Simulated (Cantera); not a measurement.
Source: NASA polynomial tables (part measured, part estimated), evaluated in Cantera. Values are per mole of reaction as written; species without (g) are pure solids or liquids, kept so even where they would boil at 1 bar. NbO: taken at fixed stoichiometry.

3 Nb + 2 O₃(g) = 3 NbO₂(g)

```json
[
 {"T (K)": "2075", "ΔH° (kJ)": "-945.6", "ΔS° (J/K)": "174.3", "ΔG° (kJ)": "-1307.3", "log10 K": "32.91"},
 {"T (K)": "2125", "ΔH° (kJ)": "[?]", "ΔS° (J/K)": "[?]", "ΔG° (kJ)": "[?]", "log10 K": "[?]"},
 {"T (K)": "2175", "ΔH° (kJ)": "-952.9", "ΔS° (J/K)": "170.9", "ΔG° (kJ)": "-1324.6", "log10 K": "31.81"},
 {"T (K)": "2225", "ΔH° (kJ)": "-956.9", "ΔS° (J/K)": "169.1", "ΔG° (kJ)": "-1333.1", "log10 K": "31.29"},
 {"T (K)": "2275", "ΔH° (kJ)": "[?]", "ΔS° (J/K)": "[?]", "ΔG° (kJ)": "[?]", "log10 K": "[?]"},
 {"T (K)": "2325", "ΔH° (kJ)": "-965.3", "ΔS° (J/K)": "165.4", "ΔG° (kJ)": "-1349.8", "log10 K": "30.32"},
 {"T (K)": "2375", "ΔH° (kJ)": "-969.9", "ΔS° (J/K)": "163.4", "ΔG° (kJ)": "-1358.0", "log10 K": "29.87"}
]
```

**Question.** Fill in the missing entries.

**Answer.** 
- 2125, ΔH° (kJ): -949.2
- 2125, ΔS° (J/K): 172.6
- 2125, ΔG° (kJ): -1316.0
- 2125, log10 K: 32.35
- 2275, ΔH° (kJ): -961.0
- 2275, ΔS° (J/K): 167.2
- 2275, ΔG° (kJ): -1341.5
- 2275, log10 K: 30.80
